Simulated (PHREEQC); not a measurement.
PHREEQC input (ion-association model, phreeqc.dat):

```
SOLUTION 1
  temp 25
  units mol/kgw
  pH 7 charge
  N(5) 0.0134
  Cu(2) 0.0067
  S(6) 0.09528
  Na 0.19
  C(4) 1 CO2(g) -2
END
```

Output (species under 1e-10 mol/kgw left out):

```
Initial solution 1.

-----------------------------Solution composition------------------------------

	Elements           Molality       Moles

	C(4)              3.229e-04   3.229e-04  Equilibrium with CO2(g)
	Cu(2)             6.700e-03   6.700e-03
	N(5)              1.340e-02   1.340e-02
	Na                1.900e-01   1.900e-01
	S(6)              9.528e-02   9.528e-02

----------------------------Description of solution----------------------------

                                       pH  =   3.838      Charge balance
                                       pe  =   4.000
    Specific Conductance (µS/cm,  25°C)  = 15008
                        Density (g/cm³)  =   1.01001
                               Volume (L)  =   1.00473
                        Activity of water  =   0.995
                 Ionic strength (mol/kgw)  =   2.564e-01
                       Mass of water (kg)  =   1.000e+00
                 Total alkalinity (eq/kg)  =  -5.600e-04
                       Total CO2 (mol/kg)  =   3.229e-04
                       Temperature (°C)  =  25.00
                  Electrical balance (eq)  =  -1.721e-15
 Percent error, 100*(Cat-|An|)/(Cat+|An|)  =  -0.00
                               Iterations  =  13
                                  Total H  = 1.110130e+02
                                  Total O  = 5.592818e+01

----------------------------Distribution of species----------------------------

                                               Log       Log       Log    mole V
   Species          Molality    Activity  Molality  Activity     Gamma  cm³/mol

   H+              1.843e-04   1.452e-04    -3.735    -3.838    -0.103      0.00
   OH-             1.010e-10   6.936e-11    -9.996   -10.159    -0.163     -3.38
   H2O             5.551e+01   9.952e-01     1.744    -0.002     0.000     18.07
C(4)          3.229e-04
   CO2             3.208e-04   3.403e-04    -3.494    -3.468     0.026     34.43
   HCO3-           1.419e-06   1.037e-06    -5.848    -5.984    -0.136     25.72
   CuHCO3+         6.660e-07   4.912e-07    -6.177    -6.309    -0.132     (0)
   NaHCO3          6.996e-08   7.421e-08    -7.155    -7.130     0.026      1.80
   (CO2)2          2.003e-09   2.125e-09    -8.698    -8.673     0.026     68.87
   CuCO3           1.602e-09   1.700e-09    -8.795    -8.770     0.026     (0)
Cu(2)         6.700e-03
   CuSO4           3.592e-03   3.810e-03    -2.445    -2.419     0.026     13.09
   Cu+2            3.108e-03   9.450e-04    -2.508    -3.025    -0.517    -25.68
   CuHCO3+         6.660e-07   4.912e-07    -6.177    -6.309    -0.132     (0)
   CuOH+           9.255e-08   6.476e-08    -7.034    -7.189    -0.155     (0)
   Cu2(OH)2+2      6.202e-09   1.835e-09    -8.207    -8.736    -0.529     (0)
   CuCO3           1.602e-09   1.700e-09    -8.795    -8.770     0.026     (0)
   Cu(OH)2         8.741e-10   9.272e-10    -9.058    -9.033     0.026     (0)
N(5)          1.340e-02
   NO3-            1.340e-02   9.012e-03    -1.873    -2.045    -0.172     29.96
Na            1.900e-01
   Na+             1.728e-01   1.272e-01    -0.763    -0.895    -0.133     -0.86
   NaSO4-          1.723e-02   1.259e-02    -1.764    -1.900    -0.136     18.12
   NaHCO3          6.996e-08   7.421e-08    -7.155    -7.130     0.026      1.80
S(6)          9.528e-02
   SO4-2           7.408e-02   1.975e-02    -1.130    -1.704    -0.574     16.30
   NaSO4-          1.723e-02   1.259e-02    -1.764    -1.900    -0.136     18.12
   CuSO4           3.592e-03   3.810e-03    -2.445    -2.419     0.026     13.09
   HSO4-           3.780e-04   2.788e-04    -3.423    -3.555    -0.132     40.70

------------------------------Saturation indices-------------------------------

  Phase               SI** log IAP   log K(298 K,   1 atm)

  CO2(g)           -2.00     -3.47   -1.47  CO2	 Pressure   0.0 atm, phi 1.000
  H2(g)           -15.72    -18.83   -3.10  H2
  H2O(g)           -1.50     -0.00    1.50  H2O
  O2(g)           -51.84    -54.73   -2.89  O2

**For a gas, SI = log10(fugacity). Fugacity = pressure * phi / 1 atm.
  For ideal gases, phi = 1.
```

No solid was allowed to form. Species that the database lacks are ignored. Rows of some solids may be left out of the saturation table. The pe isn't typed and stays at its default of 4, so the indices of metals, sulfur and redox gases mean little.
